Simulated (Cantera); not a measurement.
A closed system holds: 1 mol CH3SiCl3, 0.22 mol C2H4, a varied amount of H2, at 0.550 bar.

These are equilibrium values from Cantera (NASA tables, ideal gas, pure condensed phases), not measurements of a reactor. Candidate condensed phases: C, C6H6, C7H8, C8H18, Si, SiC; 109 gas species. The feed counts by its element totals alone. The tables' values for SiCl3 are old estimates. Kinetics and transport are ignored.

Question: What condenses at these points (T in °C, n(H2) in mol): (1700, 370); (1600, 230); (1750, 230); (1550, 13); (2050, 8.4)?

Answer: 
```json
[
 {"T (°C)": "1700", "n(H2) in mol": "370", "condensed phases": "SiC", "Si condensed (%)": "99.2"},
 {"T (°C)": "1600", "n(H2) in mol": "230", "condensed phases": "C + SiC", "Si condensed (%)": "99.6"},
 {"T (°C)": "1750", "n(H2) in mol": "230", "condensed phases": "SiC", "Si condensed (%)": "99.0"},
 {"T (°C)": "1550", "n(H2) in mol": "13", "condensed phases": "C + SiC", "Si condensed (%)": "94.6"},
 {"T (°C)": "2050", "n(H2) in mol": "8.4", "condensed phases": "C + SiC", "Si condensed (%)": "79.1"}
]
```
